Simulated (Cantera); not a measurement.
## Stirred combustor or abatement burner

A perfectly stirred reactor is fed with 3.64 % C₂H₆, 22.4 % O₂, 74.0 % N₂, equivalence ratio 0.57, at 17.0 bar; it is adiabatic with a 450 K inlet, and is followed from long to short residence time, starting on the burning branch (τ in s: 0.13, 0.044, 0.015, 0.0054, 0.0019, 0.00066, 0.00023, 8.1e-05, 2.8e-05, 9.9e-06, 3.5e-06).

Model: GRI-Mech 3.0 (53 species, 325 reactions), integrated in Cantera. The pressure lies above the range GRI-Mech 3.0 was tuned for (to about 10 atm).

| τ (s) | T (K) | x C₂H₆ | x O₂ | x O | x H₂O₂ | x C₂H | x C₂H₂ |
|---|---|---|---|---|---|---|---|
| 0.13 | 1869 | 1.78e-7 | 0.0943 | 1.87e-5 | 1.68e-7 | 2.03e-10 | 5.16e-7 |
| 0.044 | 1868 | 4.98e-7 | 0.0944 | 2.15e-5 | 1.86e-7 | 5.73e-10 | 1.36e-6 |
| 0.015 | 1867 | 1.30e-6 | 0.0945 | 2.86e-5 | 2.28e-7 | 1.51e-9 | 3.17e-6 |
| 0.0054 | 1864 | 3.04e-6 | 0.0946 | 4.35e-5 | 3.11e-7 | 3.51e-9 | 6.13e-6 |
| 0.0019 | 1858 | 6.89e-6 | 0.0949 | 7.33e-5 | 4.64e-7 | 7.56e-9 | 1.06e-5 |
| 0.00066 | 1846 | 1.56e-5 | 0.0955 | 0.000128 | 7.24e-7 | 1.47e-8 | 1.68e-5 |
| 0.00023 | 1820 | 3.73e-5 | 0.0970 | 0.000210 | 1.17e-6 | 2.44e-8 | 2.54e-5 |
| 8.1e-5 | 1734 | 0.000139 | 0.103 | 0.000230 | 2.63e-6 | 2.57e-8 | 4.46e-5 |
| 2.8e-5 | 450 | 0.0364 | 0.224 | <1e-12 | <1e-12 | <1e-12 | <1e-12 |
| 9.9e-6 | 450 | 0.0364 | 0.224 | <1e-12 | <1e-12 | <1e-12 | <1e-12 |
| 3.5e-6 | 450 | 0.0364 | 0.224 | <1e-12 | <1e-12 | <1e-12 | <1e-12 |
x: mole fraction; the columns are a selection and need not sum to one.
